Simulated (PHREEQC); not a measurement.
1.7 g of hydrous ferric oxide (600 m²/g; 0.2 weak and 0.005 strong sites per Fe, Dzombak-Morel constants, diffuse double layer) in 1 kg of water with 0.3 mol/kgw of an inert sodium salt and 8.7e-06 mol NaF and 0.00038 mol PbCl2, at 25 °C; the pH is set by adding NaOH or the inert anion's acid. O2 is buffered at 0.21 atm. The system is closed to CO2. No solid was allowed to form.

The series has 13 steps of pH, from 3 to 11.

The numbers come from PHREEQC with the ion-association model, wateq4f.dat.

**Question.** Near which pH is half of the F sorbed, and on which side is more sorbed?

**Answer.** Near pH 6.6, with more sorbed at lower pH.

**Question.** Near which pH is half of the Pb sorbed, and on which side is more sorbed?

**Answer.** Near pH 4.8, with more sorbed at higher pH.

The oxide is taken as insoluble; below pH 4 it would dissolve.
